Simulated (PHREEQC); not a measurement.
## Alkaline etch or developer

Dissolve 0.00011 mol/kgw KOH, 1.6e-06 mol/kgw H4SiO4 and 0.00038 mol/kgw K3PO4 at 20 °C. Closed to the air; pH follows from the charge balance.

Equilibrium calculation in PHREEQC: ion-association model, wateq4f.dat.

### Question
Give the saturation index SI = log(IAP/K) of Chalcedony (SiO2), Quartz (SiO2), SiO2(a) (SiO2), before anything precipitates. Which could form?

### Answer
Chalcedony -3.17; Quartz -2.73; SiO2(a) -4.03. All of them are undersaturated. (pH 10.83.)

H3PO4, which wateq4f.dat lacks, is added to it with the constant of phreeqc.dat.
